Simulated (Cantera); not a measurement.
A Cantera script and what it prints.

```python
import numpy as np
import cantera as ct

gas_names = """
    H HO2 H2 H2O H2O2 O OH O2 O3 Si SiH SiH2 SiH3 SiH4 SiO SiO2 Si2 Si3
""".split()
cond_names = """
    H2O(s) H2O(L) Si(cr) Si(L) SiO2(Lqz) SiO2(hqz) SiO2(L)
""".split()


# ... load() reads the species with a 1 bar reference pressure and builds the phases ...
atoms = {
    'SiH4': {'Si': 1, 'H': 4},
    'O2': {'O': 2},
}
top_T = {}  # K; cautious upper limits of use, not melting points


# ... equilibrate(T, P, feed) seeds the gas with the atoms and calls Mixture.equilibrate('TP', solver="vcs", rtol=1e-11, max_steps=5000) ...
results = []
feed = {'SiH4': 1, 'O2': 0.18}  # mol
for P in [5, 21, 85, 350, 1400, 5900, 24000, 100000]:
    for T in [825, 925, 1025, 1125, 1225, 1325, 1425, 1525, 1625, 1725, 1825, 1925, 2025]:
        mix = equilibrate(T, P, feed)
        results.append((T, P, feed, dict(zip(mix.species_names, mix.species_moles))))

for T, P, feed, n in results:
    print(f"{T:7g} {P:10.4g}  " + (" + ".join(c for c in cond_names if n.get(c, 0) > 1e-12) or "gas only"))
```

Result:

```
    825          5  Si(cr) + SiO2(Lqz)
    925          5  Si(cr) + SiO2(hqz)
   1025          5  Si(cr) + SiO2(hqz)
   1125          5  Si(cr) + SiO2(hqz)
   1225          5  Si(cr) + SiO2(hqz)
   1325          5  Si(cr)
   1425          5  Si(cr)
   1525          5  Si(cr)
   1625          5  Si(cr)
   1725          5  Si(L)
   1825          5  Si(L)
   1925          5  gas only
   2025          5  gas only
    825         21  Si(cr) + SiO2(Lqz)
    925         21  Si(cr) + SiO2(hqz)
   1025         21  Si(cr) + SiO2(hqz)
   1125         21  Si(cr) + SiO2(hqz)
   1225         21  Si(cr) + SiO2(hqz)
   1325         21  Si(cr) + SiO2(hqz)
   1425         21  Si(cr)
   1525         21  Si(cr)
   1625         21  Si(cr)
   1725         21  Si(L)
   1825         21  Si(L)
   1925         21  Si(L)
   2025         21  gas only
    825         85  Si(cr) + SiO2(Lqz)
    925         85  Si(cr) + SiO2(hqz)
   1025         85  Si(cr) + SiO2(hqz)
   1125         85  Si(cr) + SiO2(hqz)
   1225         85  Si(cr) + SiO2(hqz)
   1325         85  Si(cr) + SiO2(hqz)
   1425         85  Si(cr) + SiO2(hqz)
   1525         85  Si(cr)
   1625         85  Si(cr)
   1725         85  Si(L)
   1825         85  Si(L)
   1925         85  Si(L)
   2025         85  Si(L)
    825        350  Si(cr) + SiO2(Lqz)
    925        350  Si(cr) + SiO2(hqz)
   1025        350  Si(cr) + SiO2(hqz)
   1125        350  Si(cr) + SiO2(hqz)
   1225        350  Si(cr) + SiO2(hqz)
   1325        350  Si(cr) + SiO2(hqz)
   1425        350  Si(cr) + SiO2(hqz)
   1525        350  Si(cr)
   1625        350  Si(cr)
   1725        350  Si(L)
   1825        350  Si(L)
   1925        350  Si(L)
   2025        350  Si(L)
    825       1400  Si(cr) + SiO2(Lqz)
    925       1400  Si(cr) + SiO2(hqz)
   1025       1400  Si(cr) + SiO2(hqz)
   1125       1400  Si(cr) + SiO2(hqz)
   1225       1400  Si(cr) + SiO2(hqz)
   1325       1400  Si(cr) + SiO2(hqz)
   1425       1400  Si(cr) + SiO2(hqz)
   1525       1400  Si(cr) + SiO2(hqz)
   1625       1400  Si(cr)
   1725       1400  Si(L)
   1825       1400  Si(L)
   1925       1400  Si(L)
   2025       1400  Si(L)
    825       5900  Si(cr) + SiO2(Lqz)
    925       5900  Si(cr) + SiO2(hqz)
   1025       5900  Si(cr) + SiO2(hqz)
   1125       5900  Si(cr) + SiO2(hqz)
   1225       5900  Si(cr) + SiO2(hqz)
   1325       5900  Si(cr) + SiO2(hqz)
   1425       5900  Si(cr) + SiO2(hqz)
   1525       5900  Si(cr) + SiO2(hqz)
   1625       5900  Si(cr) + SiO2(hqz)
   1725       5900  Si(L)
   1825       5900  Si(L)
   1925       5900  Si(L)
   2025       5900  Si(L)
    825    2.4e+04  Si(cr) + SiO2(Lqz)
    925    2.4e+04  Si(cr) + SiO2(hqz)
   1025    2.4e+04  Si(cr) + SiO2(hqz)
   1125    2.4e+04  Si(cr) + SiO2(hqz)
   1225    2.4e+04  Si(cr) + SiO2(hqz)
   1325    2.4e+04  Si(cr) + SiO2(hqz)
   1425    2.4e+04  Si(cr) + SiO2(hqz)
   1525    2.4e+04  Si(cr) + SiO2(hqz)
   1625    2.4e+04  Si(cr) + SiO2(hqz)
   1725    2.4e+04  Si(L) + SiO2(L)
   1825    2.4e+04  Si(L)
   1925    2.4e+04  Si(L)
   2025    2.4e+04  Si(L)
    825      1e+05  Si(cr) + SiO2(Lqz)
    925      1e+05  Si(cr) + SiO2(hqz)
   1025      1e+05  Si(cr) + SiO2(hqz)
   1125      1e+05  Si(cr) + SiO2(hqz)
   1225      1e+05  Si(cr) + SiO2(hqz)
   1325      1e+05  Si(cr) + SiO2(hqz)
   1425      1e+05  Si(cr) + SiO2(hqz)
   1525      1e+05  Si(cr) + SiO2(hqz)
   1625      1e+05  Si(cr) + SiO2(hqz)
   1725      1e+05  Si(L) + SiO2(L)
   1825      1e+05  Si(L) + SiO2(L)
   1925      1e+05  Si(L)
   2025      1e+05  Si(L)
```

These are equilibrium values from Cantera (NASA tables, ideal gas, pure condensed phases), not measurements of a reactor. Each liquid is taken as pure. Mutual solubility and eutectic melting of coexisting phases are not modelled. The tables hold silica as quartz up to 1696 K and as liquid above; real silica turns to tridymite and cristobalite and melts near 1996 K.
